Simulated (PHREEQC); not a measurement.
0.087 mol of Quartz (SiO2) reacts with 1 kg of water holding 0.0026 mol KCl at 40 °C by the database's rate law, with 19 m² per mol, salt factor 1. Oxygen is held at 0.21 atm. CO2 from the air is kept out. The run lets Sylvite precipitate or redissolve, and no other solid.

The numbers come from PHREEQC with the ion-association model, phreeqc.dat.

| time (s) | pH | dissolved Si (mol/kgw) | SI of Quartz |
|---|---|---|---|
| 800000 | 6.77 | 1.53e-7 | -3.05 |
| 1270000 | 6.77 | 2.42e-7 | -2.85 |
| 2010000 | 6.77 | 3.84e-7 | -2.65 |
| 3180000 | 6.76 | 6.06e-7 | -2.45 |
| 5050000 | 6.76 | 9.62e-7 | -2.25 |
| 8000000 | 6.76 | 1.52e-6 | -2.05 |
| 1.27e7 | 6.76 | 2.41e-6 | -1.85 |
| 2.01e7 | 6.76 | 3.80e-6 | -1.65 |
| 3.18e7 | 6.76 | 5.97e-6 | -1.45 |
| 5.05e7 | 6.75 | 9.38e-6 | -1.26 |
| 8.00e7 | 6.74 | 1.46e-5 | -1.07 |
| 1.27e8 | 6.73 | 2.26e-5 | -0.88 |
| 2.01e8 | 6.71 | 3.44e-5 | -0.69 |
| 3.18e8 | 6.69 | 5.11e-5 | -0.52 |
| 5.05e8 | 6.66 | 7.36e-5 | -0.36 |
| 8.00e8 | 6.64 | 0.000101 | -0.23 |

Species that the database lacks are ignored. At this temperature some constants are extrapolated from 25 °C, and those without enthalpy data are left unchanged.
